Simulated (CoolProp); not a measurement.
The fluid at 293.15 K and 2.79 MPa expands adiabatically to 0.465 MPa with isentropic efficiency 0.7. The same conditions are run with several fluids, on thermodynamics alone (safety and materials aside).

Model: reference Helmholtz-energy equation of state of each fluid (CHF3 (R23): Penoncello 2003; nitrogen: Span 2000; methane: Setzmann 1991; C2F6 (R116): Lemmon 2006), in CoolProp.

| fluid | work (kJ/kg) | final temperature (K) | final phase | final density (kg/m³) |
|---|---|---|---|---|
| CHF3 (R23) | 29.1 | 222.4 | two-phase, vapour fraction 0.976 | 20.3 |
| nitrogen | 84.0 | 208.3 | gas | ___ |
| methane | 147 | ___ | gas | ___ |
| C2F6 (R116) | 14.0 | 237.2 | gas | 36.8 |

### Question
Some entries are withheld; supply them.

### Answer

- nitrogen, final density (kg/m³): 7.59
- methane, final temperature (K): 215.3
- methane, final density (kg/m³): 4.27
